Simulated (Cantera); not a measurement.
# Stirred combustor or abatement burner

A perfectly stirred reactor is fed with 3.14 % C₂H₆, 20.3 % O₂, 76.5 % N₂, equivalence ratio 0.54, at 1.09 atm; it is adiabatic with a 498 K inlet, and is followed from long to short residence time, starting on the burning branch (τ in s: 0.48, 0.13, 0.036, 0.0098, 0.0027, 0.00073, 0.0002, 5.5e-05, 1.5e-05).

Model: GRI-Mech 3.0 (53 species, 325 reactions), integrated in Cantera.

```csv
τ (s),T (K),x C₂H₆,x O₂,x O,x C₂H₂,x CO₂
0.48,1737,4.67e-7,0.0919,6.67e-5,8.46e-7,0.0616
0.13,1734,1.18e-6,0.0919,0.000145,1.40e-6,0.0614
0.036,1727,2.79e-6,0.0919,0.000317,1.98e-6,0.0610
0.0098,1712,6.59e-6,0.0921,0.000674,2.47e-6,0.0600
0.0027,1685,1.61e-5,0.0928,0.00129,2.77e-6,0.0578
0.00073,1629,4.58e-5,0.0952,0.00207,3.17e-6,0.0524
0.00020,498,0.0314,0.203,<1e-12,<1e-12,<1e-12
5.5e-5,498,0.0314,0.203,<1e-12,<1e-12,<1e-12
1.5e-5,498,0.0314,0.203,<1e-12,<1e-12,<1e-12
```
x: mole fraction; the columns are a selection and need not sum to one.
